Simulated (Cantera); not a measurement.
What does this Cantera script print?

```python
import numpy as np
import cantera as ct

gas_names = """
    NF3 N2
""".split()
cond_names = """
    Ba(cr) Ba(L) BaF2(a) BaF2(b,c) BaF2(L)
""".split()


# ... load() reads the species with a 1 bar reference pressure and builds the phases ...
species = {s.name: s for s in load("nasa_gas.yaml", gas_names) + load("nasa_condensed.yaml", cond_names)}
# Each term lists the table entries of one substance; the one whose range holds T is used.
reactions = {
    '2 NF3(g) + 3 Ba = N2(g) + 3 BaF2':
        [(-2, ['NF3']), (-3, ['Ba(cr)', 'Ba(L)']), (1, ['N2']), (3, ['BaF2(a)', 'BaF2(b,c)', 'BaF2(L)'])],
}


def pick(names, T):
    return next(species[n] for n in names if species[n].thermo.min_temp <= T <= species[n].thermo.max_temp)


results = []
for label, terms in reactions.items():
    print(label)
    print("     T/K   dH/kJ  dS/(J/K)   dG/kJ   log10 K")
    for T in [550, 650, 750, 850, 950]:
        used = [(nu, pick(names, T)) for nu, names in terms]
        dH = sum(nu * s.thermo.h(T) for nu, s in used) / 1e6
        dS = sum(nu * s.thermo.s(T) for nu, s in used) / 1e3
        dG = dH - T * dS / 1e3
        logK = -dG * 1e6 / (ct.gas_constant * T * np.log(10))
        results.append((label, T, dH, dS, dG, logK, [s.name for _, s in used]))
        print(f"{T:8g} {dH:8.1f} {dS:8.1f} {dG:8.1f} {logK:8.2f}")
```

Result:

```
2 NF3(g) + 3 Ba = N2(g) + 3 BaF2
     T/K   dH/kJ  dS/(J/K)   dG/kJ   log10 K
     550  -3351.5   -201.6  -3240.7   307.77
     650  -3348.7   -196.8  -3220.8   258.82
     750  -3346.1   -193.1  -3201.3   222.95
     850  -3343.5   -189.9  -3182.1   195.55
     950  -3340.8   -186.9  -3163.3   173.93
```

Source: NASA polynomial tables (part measured, part estimated), evaluated in Cantera. Condensed species are held in their standard states even where they would react or evaporate.
